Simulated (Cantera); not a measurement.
Standard-state values (1 bar) from the NASA 1993 polynomials, evaluated with Cantera. Values are per mole of reaction as written; species without (g) are pure solids or liquids, kept so even where they would boil at 1 bar.

**Question.** Between 300 and 2000 K, where is each reaction favourable under standard conditions?
- 2 B + H₂O₂(g) → B₂O₂(g) + H₂(g)

**Answer.** 
- 2 B + H₂O₂(g) → B₂O₂(g) + H₂(g): ΔG° is -358 kJ at 300 K and -585 kJ at 2000 K; it stays negative (K > 1). ΔH° is -326 kJ and ΔS° 130 J/K at 2000 K.
